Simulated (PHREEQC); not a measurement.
Spent oxide etchant with arsenic or selenium liquor: an equilibrium model

Solution A (0.0026 mol/kgw HF, 0.00031 mol/kgw H2SiF6, 1.9e-05 mol/kgw H3AsO4 and 0.00021 mol/kgw HNO3) is mixed with solution B (0.76 mmol/kgw Na2SeO4 and 0.17 mmol/kgw NaHCO3) at 25 °C; shares are by mass of water, 1 kg in all. O2 is buffered at 0.21 atm. No CO2 enters from the air. The run lets SiO2(a), Nahcolite, Natron precipitate or redissolve, and no other solid.

Equilibrium calculation in PHREEQC: ion-association model, wateq4f.dat.

```tsv
share of solution B	pH	SeO4-2 (mol/kgw)	HCO3- (mol/kgw)	CO2 (mol/kgw)	SiF6-2 (mol/kgw)	H2AsO4- (mol/kgw)
0	2.81	0	0	0	0.000252	1.46e-5
0.1	2.84	7.19e-5	5.53e-9	1.70e-5	0.000209	1.34e-5
0.2	2.88	0.000145	1.22e-8	3.40e-5	0.000165	1.22e-5
0.25	2.91	0.000181	1.60e-8	4.25e-5	0.000143	1.15e-5
0.35	2.95	0.000255	2.51e-8	5.95e-5	9.99e-5	1.02e-5
0.45	3.01	0.000329	3.65e-8	7.65e-5	5.96e-5	8.81e-6
0.55	3.07	0.000405	5.19e-8	9.34e-5	2.64e-5	7.37e-6
0.65	3.16	0.000481	7.43e-8	0.000110	6.36e-6	5.87e-6
0.75	3.28	0.000559	1.13e-7	0.000127	5.21e-7	4.32e-6
0.8	3.37	0.000598	1.48e-7	0.000136	8.12e-8	3.51e-6
0.9	3.70	0.000679	3.56e-7	0.000153	1.19e-10	1.83e-6
1	8.12	0.000760	0.000166	2.65e-6	0	0
```

SiF6-2 is the database's only silicon fluoride.
